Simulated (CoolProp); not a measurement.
Vapour-liquid equilibrium of R134a (1) + CF3OCH3 (HFE-143m) (2) at 323.8 K; x and y are mole fractions of (1).

Model: multi-fluid Helmholtz-energy mixture model, Tillner-Roth 1994 and Akasaka 2012; pair parameters Bell 2016, in CoolProp.

### Question
Give the bubble pressure and the first vapour's composition at x = 0.2, 0.5, 0.8. Is there an azeotrope?

### Answer
x = 0.2: 1.193 MPa, y = 0.223; x = 0.5: 1.257 MPa, y = 0.528; x = 0.8: 1.309 MPa, y = 0.814. No azeotrope shows between x = 0.05 and 0.95.

Pair parameters are fitted to limited data, so mixtures are less certain than the pure fluids.
